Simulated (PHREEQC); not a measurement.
Part of a PHREEQC output (ion-association model, phreeqc.dat) (species under 1e-09 mol/kgw left out):

```
Initial solution 1.

-----------------------------Solution composition------------------------------

	Elements           Molality       Moles

	F                 4.400e-01   4.400e-01
	K                 1.600e-01   1.600e-01

----------------------------Description of solution----------------------------

                                       pH  =   2.666      Charge balance
                                       pe  =   4.000
    Specific Conductance (µS/cm,  25°C)  = 14221
                        Density (g/cm³)  =   1.00630
                               Volume (L)  =   1.00854
                        Activity of water  =   0.991
                 Ionic strength (mol/kgw)  =   1.627e-01
                       Mass of water (kg)  =   1.000e+00
                 Total alkalinity (eq/kg)  =  -2.800e-01
                       Temperature (°C)  =  25.00
                  Electrical balance (eq)  =   1.300e-11
 Percent error, 100*(Cat-|An|)/(Cat+|An|)  =   0.00
                               Iterations  =   8
                                  Total H  = 1.112924e+02
                                  Total O  = 5.550622e+01

----------------------------Distribution of species----------------------------

                                               Log       Log       Log    mole V
   Species          Molality    Activity  Molality  Activity     Gamma  cm³/mol

   H+              2.681e-03   2.160e-03    -2.572    -2.666    -0.094      0.00
   H2O             5.551e+01   9.910e-01     1.744    -0.004     0.000     18.07
F             4.400e-01
   HF              2.058e-01   2.136e-01    -0.687    -0.670     0.016     12.50
   F-              9.114e-02   6.595e-02    -1.040    -1.181    -0.141     -0.97
   HF2-            7.154e-02   5.406e-02    -1.145    -1.267    -0.122     22.41
K             1.600e-01
   K+              1.600e-01   1.164e-01    -0.796    -0.934    -0.138      9.31

------------------------------Saturation indices-------------------------------

  Phase               SI** log IAP   log K(298 K,   1 atm)

  H2(g)           -13.38    -16.48   -3.10  H2
  H2O(g)           -1.51     -0.00    1.50  H2O
  O2(g)           -56.53    -59.43   -2.89  O2

**For a gas, SI = log10(fugacity). Fugacity = pressure * phi / 1 atm.
  For ideal gases, phi = 1.
```

### Question
What share of the F does its main species hold, and what mean charge does dissolved F carry?

### Answer
HF holds 47 % of the F; over all its species the charge per F is -0.37.

Precipitation was switched off in this run. Rows of some solids may be left out of the saturation table. The pe isn't typed and stays at its default of 4, so the indices of metals, sulfur and redox gases mean little. The printed conductance leaves out ions that have no diffusion coefficient in the database.
